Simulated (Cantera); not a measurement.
A closed system holds: 1 mol Si, 0.65 mol Br₂, equilibrated at 827 °C and 0.133 bar.

Method: chemical equilibrium by Gibbs-energy minimisation in Cantera with the NASA 1993 tables (ideal gas, pure condensed phases). Candidate condensed phases: Br₂, Si; 9 gas species. The tables' values for SiBr₃ are old estimates; treat these amounts as uncertain. Rates play no part.

Base state: SiBr₄ 0.962, SiBr₂ 0.0243, SiBr₃ 0.0138 (mole fractions); condensed: Si(s).

**Question.** What changes in the equilibrium state with this change: temperature from 827 °C to 325 °C?

**Answer.** 
```tsv
species	before	after
SiBr₄	0.962	1.000
SiBr₃	0.0138	7.09e-7
SiBr₂	0.0243	2.20e-8
Si(s), mol	0.670	0.675
```
